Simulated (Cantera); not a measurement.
A freely propagating, adiabatic, planar premixed flame of C2H6 : O2 : N2 = 1 : 4.43 : 16.7 (molar parts), equivalence ratio 0.79, unburnt at 548 K and 97.5 Torr; mixture-averaged transport, grid criteria slope 0.08 and curve 0.16, no radiation.

Model: GRI-Mech 3.0 (53 species, 325 reactions), integrated in Cantera. Burning velocities carry a grid error of a few per cent, more on coarse grids.

Task: How do the results move with these cheaper or finer settings: unity-Lewis-number transport; multicomponent transport; multicomponent+Soret transport; grid criteria slope 0.5, curve 1; grid criteria slope 0.25, curve 0.5; grid criteria slope 0.03, curve 0.06?

Result: 
```
setting                               laminar burning velocity  thermal thickness  peak x(O)  peak x(CH2CO)  grid points
------------------------------------  ------------------------  -----------------  ---------  -------------  -----------
as above                                              131 cm/s            2.07 mm    0.00938       0.000630          154
unity-Lewis-number transport                         90.1 cm/s            2.54 mm     0.0102       0.000458          149
multicomponent transport                              131 cm/s            2.10 mm    0.00939       0.000633          154
multicomponent+Soret transport                        130 cm/s            2.09 mm    0.00942       0.000637          154
grid criteria slope 0.5, curve 1                      141 cm/s            2.29 mm    0.00978       0.000624           53
grid criteria slope 0.25, curve 0.5                   136 cm/s            2.16 mm    0.00966       0.000624           69
grid criteria slope 0.03, curve 0.06                  129 cm/s            2.05 mm    0.00927       0.000632          381
```
The base run took about 50 core-seconds (a rough figure).
Unity Lewis numbers drop preferential diffusion, which matters most where H2 and H carry the flame; Soret adds thermal diffusion.
